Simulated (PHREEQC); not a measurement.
PHREEQC input (ion-association model, phreeqc.dat):

```
SOLUTION 1
  temp 47
  units mmol/kgw
  pH 7 charge
  Li 8.5
  Si 0.063
  C(4) 31
  K 62
END
```

Output (species under 1e-10 mol/kgw left out):

```
Initial solution 1.

-----------------------------Solution composition------------------------------

	Elements           Molality       Moles

	C(4)              3.100e-02   3.100e-02
	K                 6.200e-02   6.200e-02
	Li                8.500e-03   8.500e-03
	Si                6.300e-05   6.300e-05

----------------------------Description of solution----------------------------

                                       pH  =  11.209      Charge balance
                                       pe  =   4.000
    Specific Conductance (µS/cm,  47°C)  = 13329
                        Density (g/cm³)  =   0.99335
                               Volume (L)  =   1.01124
                        Activity of water  =   0.998
                 Ionic strength (mol/kgw)  =   1.002e-01
                       Mass of water (kg)  =   1.000e+00
                 Total alkalinity (eq/kg)  =   7.050e-02
                       Total CO2 (mol/kg)  =   3.100e-02
                       Temperature (°C)  =  47.00
                  Electrical balance (eq)  =  -1.978e-16
 Percent error, 100*(Cat-|An|)/(Cat+|An|)  =  -0.00
                               Iterations  =   9
                                  Total H  = 1.110237e+02
                                  Total O  = 5.560925e+01

----------------------------Distribution of species----------------------------

                                               Log       Log       Log    mole V
   Species          Molality    Activity  Molality  Activity     Gamma  cm³/mol

   OH-             9.778e-03   7.367e-03    -2.010    -2.133    -0.123     -3.34
   H2O             5.551e+01   9.981e-01     1.744    -0.001     0.000     18.21
C(4)          3.100e-02
   CO3-2           2.966e-02   1.104e-02    -1.528    -1.957    -0.429     -3.86
   HCO3-           1.344e-03   1.050e-03    -2.872    -2.979    -0.107     26.17
   CO2             1.233e-08   1.261e-08    -7.909    -7.899     0.010     35.51
K             6.200e-02
   K+              6.200e-02   4.688e-02    -1.208    -1.329    -0.121      9.79
Li            8.500e-03
   Li+             8.500e-03   6.703e-03    -2.071    -2.174    -0.103     -1.61
Si            6.300e-05
   H3SiO4-         5.753e-05   4.380e-05    -4.240    -4.359    -0.118     28.46
   H2SiO4-2        4.550e-06   1.694e-06    -5.342    -5.771    -0.429     (0)
   H4SiO4          9.218e-07   9.433e-07    -6.035    -6.025     0.010     50.65

------------------------------Saturation indices-------------------------------

  Phase               SI** log IAP   log K(320 K,   1 atm)

  Chalcedony       -2.71     -6.02   -3.31  SiO2
  CO2(g)           -6.21     -7.90   -1.69  CO2
  H2(g)           -30.52    -33.66   -3.13  H2
  H2O(g)           -0.98     -0.00    0.98  H2O
  O2(g)           -15.44    -18.46   -3.02  O2
  Quartz           -2.35     -6.02   -3.68  SiO2
  SiO2(a)          -3.48     -6.02   -2.54  SiO2

**For a gas, SI = log10(fugacity). Fugacity = pressure * phi / 1 atm.
  For ideal gases, phi = 1.
```

This is a speciation only: nothing precipitates in the calculation. Constants without temperature data keep their 25 °C values here. Rows of some solids may be left out of the saturation table. The pe isn't typed and stays at its default of 4, so the indices of metals, sulfur and redox gases mean little. Solids whose constants lack an enthalpy keep their 25 °C log K in the table.
